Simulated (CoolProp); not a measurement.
A single-stage vapour-compression cycle with the fluid: evaporating at 235.15 K (dew point), condensing at 299.15 K (bubble point), superheat 0 K, subcooling 2 K, compressor efficiency 0.8, no pressure losses. The same conditions are run with several fluids, on thermodynamics alone (safety and materials aside).

The numbers come from the reference Helmholtz-energy equation of state of each fluid (CH2F2 (R32): Tillner-Roth 1997; CH3F (R41): Lemmon 2006; vinyl chloride: Thol 2022; n-perfluorobutane: Gao 2022; ammonia: Gao 2020; 1-butene: Lemmon 2005) in CoolProp.

### Question
Rank CH2F2 (R32), CH3F (R41), vinyl chloride, n-perfluorobutane, ammonia, 1-butene by cooling COP, highest first.

### Answer
vinyl chloride (2.38), 1-butene (2.33), ammonia (2.24), CH2F2 (R32) (2.18), CH3F (R41) (1.89), n-perfluorobutane (1.54)

| fluid | pressure ratio | discharge temperature (K) | refrigerating effect (kJ/kg) | volumetric capacity (kJ/m³) |
|---|---|---|---|---|
| CH2F2 (R32) | 8.94 | 386.7 | 259 | 1430 |
| CH3F (R41) | 6.33 | 378.1 | 265 | 3280 |
| vinyl chloride | 12.2 | 376.1 | 282 | 305 |
| n-perfluorobutane | 15.3 | 299.2 | 40.7 | 90.6 |
| ammonia | 13.0 | 462.0 | 1100 | 781 |
| 1-butene | 12.6 | 325.7 | 286 | 202 |

The compression ends wet for: n-perfluorobutane.
